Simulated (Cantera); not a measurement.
Cantera run:

```python
import numpy as np
import cantera as ct

gas_names = """
    H N
""".split()
cond_names = """
    SrCL2(a) SrCL2(b) SrCL2(L) NH4CL(a) NH4CL(b) Sr(a) Sr(b) Sr(L)
""".split()


# ... load() reads the species with a 1 bar reference pressure and builds the phases ...
species = {s.name: s for s in load("nasa_gas.yaml", gas_names) + load("nasa_condensed.yaml", cond_names)}
# Each term lists the table entries of one substance; the one whose range holds T is used.
reactions = {
    '8 H(g) + SrCl2 + 2 N(g) = 2 NH4Cl + Sr':
        [(-8, ['H']), (-1, ['SrCL2(a)', 'SrCL2(b)', 'SrCL2(L)']), (-2, ['N']), (2, ['NH4CL(a)', 'NH4CL(b)']), (1, ['Sr(a)', 'Sr(b)', 'Sr(L)'])],
}


def pick(names, T):
    return next(species[n] for n in names if species[n].thermo.min_temp <= T <= species[n].thermo.max_temp)


results = []
for label, terms in reactions.items():
    print(label)
    print("     T/K   dH/kJ  dS/(J/K)   dG/kJ   log10 K")
    for T in [498, 523, 548, 573, 598, 623, 648]:
        used = [(nu, pick(names, T)) for nu, names in terms]
        dH = sum(nu * s.thermo.h(T) for nu, s in used) / 1e6
        dS = sum(nu * s.thermo.s(T) for nu, s in used) / 1e3
        dG = dH - T * dS / 1e3
        logK = -dG * 1e6 / (ct.gas_constant * T * np.log(10))
        results.append((label, T, dH, dS, dG, logK, [s.name for _, s in used]))
        print(f"{T:8g} {dH:8.1f} {dS:8.1f} {dG:8.1f} {logK:8.2f}")
```

Output:

```
8 H(g) + SrCl2 + 2 N(g) = 2 NH4Cl + Sr
     T/K   dH/kJ  dS/(J/K)   dG/kJ   log10 K
     498  -2494.5  -1110.3  -1941.6   203.65
     523  -2496.5  -1114.1  -1913.8   191.14
     548  -2498.3  -1117.4  -1885.9   179.76
     573  -2500.0  -1120.4  -1858.0   169.37
     598  -2501.5  -1123.0  -1829.9   159.84
     623  -2502.9  -1125.4  -1801.8   151.07
     648  -2504.2  -1127.4  -1773.7   142.97
```

Cantera with NASA thermochemical tables; ideal gases at 1 bar, condensed phases pure. Condensed species are held in their standard states even where they would react or evaporate.
